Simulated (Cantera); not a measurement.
An adiabatic, constant-volume homogeneous reactor starts with C2H4 : O2 : N2 = 1 : 4 : 15 (molar parts), at 1623 K and 10.0 bar.

Model: GRI-Mech 3.0 (53 species, 325 reactions), integrated in Cantera. GRI-Mech 3.0 was tuned for natural gas; its chemistry of ethylene as a main component is partial and can be far from experiment. Above 3000 K some thermodynamic fits are extrapolated.

Task: Predict: time of steepest temperature rise; temperature at 0.800 s; equilibrium temperature; x(O2) at 0.800 s; x(CH2O) at 0.800 s; x(H) at 0.800 s.

Result: 
- time of steepest temperature rise: 3.02 µs
- temperature at 0.800 s: 3103 K
- equilibrium temperature: 3103 K
- x(O2) at 0.800 s: 0.0471 (gas-phase equilibrium 0.0471)
- x(CH2O) at 0.800 s: 1.36e-9 (gas-phase equilibrium 1.36e-9)
- x(H) at 0.800 s: 0.00353 (gas-phase equilibrium 0.00353)
